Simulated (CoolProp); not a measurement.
Computed with CoolProp (reference Helmholtz-energy equation of state, Akasaka 2012).

Question: Give the vapour pressure (bar), liquid density (kg/m³), vapour density (kg/m³), enthalpy of vaporisation (kJ/kg) of saturated CF3OCH3 (HFE-143m) at 301.9, 311.3, 339.3 K.

Answer: 
```json
[
 {"T (K)": "301.9", "p (bar)": "6.40", "liquid density (kg/m³)": "1080", "vapour density (kg/m³)": "30.6", "enthalpy of vaporisation (kJ/kg)": "175"},
 {"T (K)": "311.3", "p (bar)": "8.29", "liquid density (kg/m³)": "1050", "vapour density (kg/m³)": "40.0", "enthalpy of vaporisation (kJ/kg)": "166"},
 {"T (K)": "339.3", "p (bar)": "16.4", "liquid density (kg/m³)": "928", "vapour density (kg/m³)": "85.2", "enthalpy of vaporisation (kJ/kg)": "133"}
]
```
